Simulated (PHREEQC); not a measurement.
PHREEQC input (ion-association model, phreeqc.dat):

```
SOLUTION 1
  temp 25
  units mol/kgw
  pH 7 charge
  Cl 0.13
  S(6) 0.00264
  Fe(3) 0.00176
END
```

Output (species under 1e-08 mol/kgw left out):

```
Initial solution 1.

-----------------------------Solution composition------------------------------

	Elements           Molality       Moles

	Cl                1.300e-01   1.300e-01
	Fe(3)             1.760e-03   1.760e-03
	S(6)              2.640e-03   2.640e-03

----------------------------Description of solution----------------------------

                                       pH  =   0.983      Charge balance
                                       pe  =   4.000
    Specific Conductance (µS/cm,  25°C)  = 44627
                        Density (g/cm³)  =   0.99967
                               Volume (L)  =   1.00542
                        Activity of water  =   0.996
                 Ionic strength (mol/kgw)  =   1.347e-01
                       Mass of water (kg)  =   1.000e+00
                 Total alkalinity (eq/kg)  =  -1.335e-01
                       Temperature (°C)  =  25.00
                  Electrical balance (eq)  =   9.800e-14
 Percent error, 100*(Cat-|An|)/(Cat+|An|)  =   0.00
                               Iterations  =  16
                                  Total H  = 1.111425e+02
                                  Total O  = 5.551679e+01

----------------------------Distribution of species----------------------------

                                               Log       Log       Log    mole V
   Species          Molality    Activity  Molality  Activity     Gamma  cm³/mol

   H+              1.280e-01   1.041e-01    -0.893    -0.983    -0.090      0.00
   H2O             5.551e+01   9.956e-01     1.744    -0.002     0.000     18.07
Cl            1.300e-01
   Cl-             1.290e-01   9.606e-02    -0.890    -1.017    -0.128     18.39
   FeCl+2          7.437e-04   2.536e-04    -3.129    -3.596    -0.467     (0)
   FeCl2+          1.424e-04   1.088e-04    -3.846    -3.963    -0.117     (0)
   FeCl3           1.014e-06   1.045e-06    -5.994    -5.981     0.013     (0)
Fe(3)         1.760e-03
   FeCl+2          7.437e-04   2.536e-04    -3.129    -3.596    -0.467     (0)
   Fe+3            5.619e-04   8.742e-05    -3.250    -4.058    -0.808     (0)
   FeSO4+          1.816e-04   1.388e-04    -3.741    -3.858    -0.117     (0)
   FeCl2+          1.424e-04   1.088e-04    -3.846    -3.963    -0.117     (0)
   FeHSO4+2        1.129e-04   3.867e-05    -3.947    -4.413    -0.465     (0)
   FeOH+2          1.583e-05   5.399e-06    -4.801    -5.268    -0.467     (0)
   FeCl3           1.014e-06   1.045e-06    -5.994    -5.981     0.013     (0)
   Fe(SO4)2-       5.743e-07   4.394e-07    -6.241    -6.357    -0.116     (0)
   Fe2(OH)2+4      5.700e-08   7.846e-10    -7.244    -9.105    -1.861     (0)
   Fe(OH)2+        2.220e-08   1.710e-08    -7.654    -7.767    -0.113     (0)
S(6)          2.640e-03
   HSO4-           1.915e-03   1.465e-03    -2.718    -2.834    -0.116     40.58
   SO4-2           4.297e-04   1.447e-04    -3.367    -3.839    -0.473     15.78
   FeSO4+          1.816e-04   1.388e-04    -3.741    -3.858    -0.117     (0)
   FeHSO4+2        1.129e-04   3.867e-05    -3.947    -4.413    -0.465     (0)
   Fe(SO4)2-       5.743e-07   4.394e-07    -6.241    -6.357    -0.116     (0)

------------------------------Saturation indices-------------------------------

  Phase               SI** log IAP   log K(298 K,   1 atm)

  Fe(OH)3(a)       -6.01     -1.12    4.89  Fe(OH)3
  Goethite         -0.11     -1.11   -1.00  FeOOH
  H2(g)           -10.01    -13.12   -3.10  H2
  H2O(g)           -1.50     -0.00    1.50  H2O
  Hematite          1.78     -2.23   -4.01  Fe2O3
  O2(g)           -63.26    -66.15   -2.89  O2

**For a gas, SI = log10(fugacity). Fugacity = pressure * phi / 1 atm.
  For ideal gases, phi = 1.
```

Precipitation was switched off in this run. Saturation is exceeded, for instance for Hematite (slow to form); the values hold only as long as no solid forms. Rows of some solids may be left out of the saturation table. The pe isn't typed and stays at its default of 4, so the indices of metals, sulfur and redox gases mean little.
